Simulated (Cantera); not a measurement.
A perfectly stirred reactor is fed with 4.42 % C₂H₆, 20.1 % O₂, 75.5 % N₂, at 10.0 bar; it is adiabatic with a 725 K inlet, and is followed from long to short residence time, starting on the burning branch (τ in s: 0.36, 0.088, 0.022, 0.0052, 0.0013, 0.00031, 7.6e-05, 1.8e-05, 4.5e-06).

Cantera simulation using GRI-Mech 3.0 (53 species, 325 reactions); the numbers are that mechanism's predictions, not measurements.

**Question.** Predict: blow-out, bracketed by the residence times tried; x(C₂H₆) at τ = 0.360 s; x(O₂) at τ = 0.360 s; x(OH) at τ = 0.360 s; x(H₂O) at τ = 0.360 s; x(N₂O) at τ = 0.360 s; x(C₂H₆) at τ = 1.30 ms; x(O₂) at τ = 1.30 ms; x(OH) at τ = 1.30 ms; x(H₂O) at τ = 1.30 ms; x(N₂O) at τ = 1.30 ms.

**Answer.** 
- blow-out, bracketed by the residence times tried = burning at 18.0 µs, out at 4.50 µs
- x(C₂H₆) at τ = 0.360 s = 8.42e-9
- x(O₂) at τ = 0.360 s = 0.0422
- x(OH) at τ = 0.360 s = 0.00307
- x(H₂O) at τ = 0.360 s = 0.127
- x(N₂O) at τ = 0.360 s = 1.15e-6
- x(C₂H₆) at τ = 1.30 ms = 1.99e-6
- x(O₂) at τ = 1.30 ms = 0.0457
- x(OH) at τ = 1.30 ms = 0.00390
- x(H₂O) at τ = 1.30 ms = 0.126
- x(N₂O) at τ = 1.30 ms = 1.50e-6
